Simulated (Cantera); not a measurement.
Standard-state values (1 bar) from the NASA 1993 polynomials, evaluated with Cantera. Values are per mole of reaction as written; species without (g) are pure solids or liquids, kept so even where they would boil at 1 bar.

Between 300 and 1600 K, where is each reaction favourable under standard conditions?
- 2 B + 3 H2O2(g) ⇌ 3 H2O(g) + B2O3(g)


- 2 B + 3 H2O2(g) ⇌ 3 H2O(g) + B2O3(g): ΔG° is -1193 kJ at 300 K and -1365 kJ at 1600 K; it stays negative (K > 1). ΔH° is -1169 kJ and ΔS° 123 J/K at 1600 K.
